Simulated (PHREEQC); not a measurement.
PHREEQC input (ion-association model, wateq4f.dat):

```
SOLUTION 1
  temp 25
  units mol/kgw
  pH 7 charge
  Cl 0.025
  S(6) 0.23
  Cu(2) 0.17
  Fe(3) 0.04
END
```

Output:

```
Initial solution 1.

-----------------------------Solution composition------------------------------

	Elements           Molality       Moles

	Cl                2.500e-02   2.500e-02
	Cu(2)             1.700e-01   1.700e-01
	Fe(3)             4.000e-02   4.000e-02
	S(6)              2.300e-01   2.300e-01

----------------------------Description of solution----------------------------

                                       pH  =   2.211      Charge balance
                                       pe  =   4.000
                        Activity of water  =   0.994
                 Ionic strength (mol/kgw)  =   3.906e-01
                       Mass of water (kg)  =   1.000e+00
                 Total alkalinity (eq/kg)  =  -1.050e-01
                       Temperature (°C)  =  25.00
                  Electrical balance (eq)  =   1.142e-11
 Percent error, 100*(Cat-|An|)/(Cat+|An|)  =   0.00
                               Iterations  =  16
                                  Total H  = 1.110384e+02
                                  Total O  = 5.642671e+01

----------------------------Distribution of species----------------------------

                                               Log       Log       Log    mole V
   Species          Molality    Activity  Molality  Activity     Gamma  cm³/mol

   H+              7.959e-03   6.151e-03    -2.099    -2.211    -0.112      0.00
   OH-             2.480e-12   1.618e-12   -11.605   -11.791    -0.185     (0)
   H2O             5.551e+01   9.942e-01     1.744    -0.003     0.000     18.07
Cl            2.500e-02
   Cl-             2.335e-02   1.544e-02    -1.632    -1.811    -0.180     (0)
   CuCl+           1.449e-03   9.684e-04    -2.839    -3.014    -0.175     (0)
   FeCl+2          1.799e-04   4.226e-05    -3.745    -4.374    -0.629     (0)
   CuCl2           7.339e-06   8.030e-06    -5.134    -5.095     0.039     (0)
   FeCl2+          3.990e-06   2.915e-06    -5.399    -5.535    -0.136     (0)
   FeCl3           4.113e-09   4.500e-09    -8.386    -8.347     0.039     (0)
   CuCl3-          6.582e-10   4.399e-10    -9.182    -9.357    -0.175     (0)
   CuCl4-2         1.449e-13   3.404e-14   -12.839   -13.468    -0.629     (0)
Cu(2)         1.700e-01
   Cu+2            8.684e-02   2.330e-02    -1.061    -1.633    -0.571     (0)
   CuSO4           8.171e-02   8.939e-02    -1.088    -1.049     0.039     (0)
   CuCl+           1.449e-03   9.684e-04    -2.839    -3.014    -0.175     (0)
   CuCl2           7.339e-06   8.030e-06    -5.134    -5.095     0.039     (0)
   CuOH+           5.636e-08   3.767e-08    -7.249    -7.424    -0.175     (0)
   Cu2(OH)2+2      2.181e-09   6.209e-10    -8.661    -9.207    -0.546     (0)
   CuCl3-          6.582e-10   4.399e-10    -9.182    -9.357    -0.175     (0)
   Cu(OH)2         1.163e-11   1.272e-11   -10.935   -10.895     0.039     (0)
   CuCl4-2         1.449e-13   3.404e-14   -12.839   -13.468    -0.629     (0)
   Cu(OH)3-        1.696e-22   1.239e-22   -21.771   -21.907    -0.136     (0)
   Cu(OH)4-2       1.404e-32   3.996e-33   -31.853   -32.398    -0.546     (0)
Fe(3)         4.000e-02
   FeSO4+          2.682e-02   1.867e-02    -1.572    -1.729    -0.157     (0)
   Fe(SO4)2-       1.051e-02   7.675e-03    -1.979    -2.115    -0.136     (0)
   FeHSO4+2        1.080e-03   3.075e-04    -2.967    -3.512    -0.546     (0)
   Fe+3            9.219e-04   9.064e-05    -3.035    -4.043    -1.007     (0)
   FeOH+2          4.027e-04   9.459e-05    -3.395    -4.024    -0.629     (0)
   FeCl+2          1.799e-04   4.226e-05    -3.745    -4.374    -0.629     (0)
   Fe2(OH)2+4      3.665e-05   2.408e-07    -4.436    -6.618    -2.182     (0)
   Fe(OH)2+        7.171e-06   5.063e-06    -5.144    -5.296    -0.151     (0)
   FeCl2+          3.990e-06   2.915e-06    -5.399    -5.535    -0.136     (0)
   Fe3(OH)4+5      6.546e-07   2.548e-10    -6.184    -9.594    -3.410     (0)
   FeCl3           4.113e-09   4.500e-09    -8.386    -8.347     0.039     (0)
   Fe(OH)3         9.636e-11   1.054e-10   -10.016    -9.977     0.039     (0)
   Fe(OH)4-        2.201e-17   1.554e-17   -16.657   -16.808    -0.151     (0)
H(0)          4.896e-16
   H2              2.448e-16   2.678e-16   -15.611   -15.572     0.039     (0)
O(0)          0.000e+00
   O2              0.000e+00   0.000e+00   -61.280   -61.241     0.039     (0)
S(6)          2.300e-01
   SO4-2           8.292e-02   1.879e-02    -1.081    -1.726    -0.645     (0)
   CuSO4           8.171e-02   8.939e-02    -1.088    -1.049     0.039     (0)
   FeSO4+          2.682e-02   1.867e-02    -1.572    -1.729    -0.157     (0)
   HSO4-           1.645e-02   1.124e-02    -1.784    -1.949    -0.166     (0)
   Fe(SO4)2-       1.051e-02   7.675e-03    -1.979    -2.115    -0.136     (0)
   FeHSO4+2        1.080e-03   3.075e-04    -2.967    -3.512    -0.546     (0)

------------------------------Saturation indices-------------------------------

  Phase               SI** log IAP   log K(298 K,   1 atm)

  Antlerite        -6.08      2.21    8.29  Cu3(OH)4SO4
  Atacamite        -5.79      1.55    7.34  Cu2(OH)3Cl
  Brochantite     -10.35      4.99   15.34  Cu4(OH)6SO4
  Chalcanthite     -0.73     -3.37   -2.64  CuSO4:5H2O
  Cu(OH)2          -5.86      2.78    8.64  Cu(OH)2
  CuOCuSO4        -12.10     -0.57   11.53  CuO:CuSO4
  CuSO4            -6.37     -3.36    3.01  CuSO4
  Fe(OH)2.7Cl.3     4.42      1.38   -3.04  Fe(OH)2.7Cl0.3
  Fe(OH)3(a)       -2.31      2.58    4.89  Fe(OH)3
  Goethite          3.59      2.59   -1.00  FeOOH
  H2(g)           -12.42    -15.57   -3.15  H2
  H2O(g)           -1.51     -0.00    1.51  H2O
  Hematite          9.18      5.17   -4.01  Fe2O3
  JarositeH         0.85     -4.54   -5.39  (H3O)Fe3(SO4)2(OH)6
  Langite         -11.80      4.99   16.79  Cu4(OH)6SO4:H2O
  Maghemite        -1.21      5.17    6.39  Fe2O3
  Melanothallite   -8.99     -5.26    3.73  CuCl2
  O2(g)           -58.35    -61.24   -2.89  O2
  Tenorite         -4.83      2.79    7.62  CuO

**For a gas, SI = log10(fugacity). Fugacity = pressure * phi / 1 atm.
  For ideal gases, phi = 1.
```

No solid was allowed to form. Examples of supersaturated solids here: Hematite (slow to form), Goethite (slow to form). Others may be too. Complexes and solids missing from the database can't appear. Rows of some solids may be left out of the saturation table. The pe isn't typed and stays at its default of 4, so the indices of metals, sulfur and redox gases mean little.
